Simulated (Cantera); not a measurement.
Feed: 1 mol C₂F₆, 0.013 mol HCl, 0.65 mol CH₄, held at 2000 K and 1.60 Pa.

Method: chemical equilibrium by Gibbs-energy minimisation in Cantera with the NASA 1993 tables (ideal gas, pure condensed phases). Candidate condensed phases: C, C₆H₆, C₇H₈, C₈H₁₈; 118 gas species. The feed counts by its element totals alone. The numbers say what is thermodynamically allowed, not how fast it happens.

Base state: F 0.509, HF 0.450, CF₂ 0.0361, CF 0.00236, Cl 0.00224, CF₄ 0.000168, CF₃ 6.78e-5, H 6.02e-5 (mole fractions); condensed: C(graphite).

What changes in the equilibrium state with this change: temperature from 2000 K to 1675 K?


| species | before | after |
|---|---|---|
| HF | 0.450 | 0.694 |
| CF₄ | 0.000168 | 0.182 |
| F | 0.509 | 0.0723 |
| CF₂ | 0.0361 | 0.0471 |
| H | 6.02e-5 | 6.87e-7 |
| CF | 0.00236 | 4.86e-5 |
| CF₃ | 6.78e-5 | 0.000923 |
| C(graphite), mol | 2.43 | 1.78 |
Gases not in the tables: C₂F₆ and larger saturated fluorocarbons.

What changes in the equilibrium state with this change: C₂F₆ replaced by CHF₃?


| species | before | after |
|---|---|---|
| HF | 0.450 | 0.865 |
| H | 6.02e-5 | 0.0861 |
| H₂ | 2.19e-8 | 0.0449 |
| F | 0.509 | 0.000682 |
| CF₂ | 0.0361 | 6.50e-8 |
| CF₄ | 0.000168 | <1e-9 |
| CF₃ | 6.78e-5 | <1e-9 |
| C(graphite), mol | 2.43 | 1.65 |
